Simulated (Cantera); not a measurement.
Cantera with NASA thermochemical tables; ideal gases at 1 bar, condensed phases pure. Values are per mole of reaction as written; species without (g) are pure solids or liquids, kept so even where they would boil at 1 bar.

Question: Between 425 and 1325 K, where is each reaction favourable under standard conditions?
- 2 CrN + 8 NO(g) = 5 N2O(g) + Cr2O3

Answer: 
- 2 CrN + 8 NO(g) = 5 N2O(g) + Cr2O3: ΔG° is -975 kJ at 425 K and -455 kJ at 1325 K; it stays negative (K > 1). ΔH° is -1207 kJ and ΔS° -568 J/K at 1325 K.
